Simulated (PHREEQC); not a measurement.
PHREEQC input (ion-association model, wateq4f.dat):

```
SOLUTION 1
  temp 35
  units mol/kgw
  pH 7 charge
  N(-3) 0.0082
  Si 5.5e-05
  Na 0.00011
  C(4) 0.032
  K 0.064
END
```

Output (species under 1e-08 mol/kgw left out):

```
Initial solution 1.

-----------------------------Solution composition------------------------------

	Elements           Molality       Moles

	C(4)              3.200e-02   3.200e-02
	K                 6.400e-02   6.400e-02
	N(-3)             8.200e-03   8.200e-03
	Na                1.100e-04   1.100e-04
	Si                5.500e-05   5.500e-05

----------------------------Description of solution----------------------------

                                       pH  =  11.004      Charge balance
                                       pe  =   4.000
                        Activity of water  =   0.998
                 Ionic strength (mol/kgw)  =   9.358e-02
                       Mass of water (kg)  =   1.000e+00
                 Total alkalinity (eq/kg)  =   7.231e-02
                       Total CO2 (mol/kg)  =   3.200e-02
                       Temperature (°C)  =  35.00
                  Electrical balance (eq)  =  -2.420e-12
 Percent error, 100*(Cat-|An|)/(Cat+|An|)  =  -0.00
                               Iterations  =   8
                                  Total H  = 1.110426e+02
                                  Total O  = 5.560515e+01

----------------------------Distribution of species----------------------------

                                               Log       Log       Log    mole V
   Species          Molality    Activity  Molality  Activity     Gamma  cm³/mol

   OH-             2.709e-03   2.068e-03    -2.567    -2.685    -0.117     (0)
   H2O             5.551e+01   9.982e-01     1.744    -0.001     0.000     18.12
C(4)          3.200e-02
   CO3-2           2.941e-02   1.141e-02    -1.532    -1.943    -0.411     (0)
   HCO3-           2.562e-03   2.022e-03    -2.591    -2.694    -0.103     (0)
   NaCO3-          2.811e-05   2.218e-05    -4.551    -4.654    -0.103     (0)
   NaHCO3          7.132e-08   7.288e-08    -7.147    -7.137     0.009     (0)
   CO2             4.015e-08   4.102e-08    -7.396    -7.387     0.009     (0)
K             6.400e-02
   K+              6.400e-02   4.900e-02    -1.194    -1.310    -0.116     (0)
N(-3)         8.200e-03
   NH3             8.109e-03   8.109e-03    -2.091    -2.091     0.000     (0)
   NH4+            9.121e-05   7.128e-05    -4.040    -4.147    -0.107     (0)
Na            1.100e-04
   Na+             8.182e-05   6.408e-05    -4.087    -4.193    -0.106     (0)
   NaCO3-          2.811e-05   2.218e-05    -4.551    -4.654    -0.103     (0)
   NaHCO3          7.132e-08   7.288e-08    -7.147    -7.137     0.009     (0)
Si            5.500e-05
   H3SiO4-         5.180e-05   3.992e-05    -4.286    -4.399    -0.113     (0)
   H4SiO4          1.895e-06   1.937e-06    -5.722    -5.713     0.009     (0)
   H2SiO4-2        1.304e-06   5.060e-07    -5.885    -6.296    -0.411     (0)

------------------------------Saturation indices-------------------------------

  Phase               SI** log IAP   log K(308 K,   1 atm)

  Chalcedony       -2.27     -5.71   -3.44  SiO2
  CO2(g)           -5.81     -7.39   -1.58  CO2
  Cristobalite     -2.26     -5.71   -3.46  SiO2
  H2(g)           -30.01    -33.20   -3.19  H2
  H2O(g)           -1.26     -0.00    1.26  H2O
  Nahcolite        -6.43     -6.89   -0.46  NaHCO3
  Natron           -9.40    -10.34   -0.94  Na2CO3:10H2O
  NH3(g)           -3.67     -2.09    1.58  NH3
  O2(g)           -19.90    -22.86   -2.96  O2
  Quartz           -1.87     -5.71   -3.84  SiO2
  Silicagel        -2.80     -5.71   -2.91  SiO2
  SiO2(a)          -3.08     -5.71   -2.63  SiO2
  Thermonatrite   -10.39    -10.33    0.06  Na2CO3:H2O
  Trona           -15.99    -17.22   -1.22  NaHCO3:Na2CO3:2H2O

**For a gas, SI = log10(fugacity). Fugacity = pressure * phi / 1 atm.
  For ideal gases, phi = 1.
```

No solid was allowed to form. Rows of some solids may be left out of the saturation table. The pe isn't typed and stays at its default of 4, so the indices of metals, sulfur and redox gases mean little. Solids whose constants lack an enthalpy keep their 25 °C log K in the table.
